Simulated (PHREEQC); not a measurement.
PHREEQC input (Pitzer model, pitzer.dat):

```
SOLUTION 1
  temp 25
  units mol/kgw
  pH 7 charge
  S(6) 2.2
  B 0.065
  Br 0.83
  K 0.83
END
```

Output (species under 1e-08 mol/kgw left out):

```
Initial solution 1.

-----------------------------Solution composition------------------------------

	Elements           Molality       Moles

	B                 6.500e-02   6.500e-02
	Br                8.300e-01   8.300e-01
	K                 8.300e-01   8.300e-01
	S(6)              2.200e+00   2.200e+00

----------------------------Description of solution----------------------------

                                       pH  =  -0.874      Charge balance
                                       pe  =   4.000
    Specific Conductance (µS/cm,  25°C)  = 472983
                        Density (g/cm³)  =   1.17456
                               Volume (L)  =   1.12260
                        Activity of water  =   0.866
                 Ionic strength (mol/kgw)  =   3.637e+00
                       Mass of water (kg)  =   1.000e+00
                 Total alkalinity (eq/kg)  =  -4.400e+00
                       Temperature (°C)  =  25.00
                  Electrical balance (eq)  =  -3.948e-10
 Percent error, 100*(Cat-|An|)/(Cat+|An|)  =  -0.00
                               Iterations  =  25
                         Gamma iterations  =   6
                      Osmotic coefficient  =   1.24210
                         Density of water  =   0.99704
                                  Total H  = 1.156074e+02
                                  Total O  = 6.450122e+01

----------------------------Distribution of species----------------------------

                                                    MacInnes  MacInnes
                                MacInnes       Log       Log       Log    mole V
   Species          Molality    Activity  Molality  Activity     Gamma  cm³/mol

   H+              2.504e+00   7.484e+00     0.399     0.874     0.476      0.00
   H2O             5.551e+01   8.660e-01     1.744    -0.062     0.000     18.07
B             6.500e-02
   B(OH)3          6.500e-02   5.209e-02    -1.187    -1.283    -0.096     39.23
Br            8.300e-01
   Br-             8.300e-01   5.360e-01    -0.081    -0.271    -0.190     25.96
K             8.300e-01
   K+              8.300e-01   6.966e-01    -0.081    -0.157    -0.076     11.08
S(6)          2.200e+00
   HSO4-           1.896e+00   1.198e+00     0.278     0.078    -0.200     41.73
   SO4-2           3.037e-01   1.680e-03    -0.518    -2.775    -2.257     23.70

------------------------------Saturation indices-------------------------------

  Phase               SI** log IAP   log K(298 K,   1 atm)

  Arcanite         -1.21     -3.09   -1.88  K2SO4
  Boric_acid,s     -1.25     -1.28   -0.03  B(OH)3
  H2O(g)           -1.57     -0.06    1.50  H2O
  K2B4O7:4H2O     -21.04     -7.13   13.91  K2B4O7:4H2O
  KB5O8:4H2O      -11.93     -7.26    4.67  KB5O8:4H2O
  Misenite         -4.63    -15.43  -10.81  K8H6(SO4)7

**For a gas, SI = log10(fugacity). Fugacity = pressure * phi / 1 atm.
  For ideal gases, phi = 1.
```

Precipitation was switched off in this run. In brines, pH and single-ion activities rest on the MacInnes convention. Rows of some solids may be left out of the saturation table. The pe isn't typed and stays at its default of 4, so the indices of metals, sulfur and redox gases mean little.
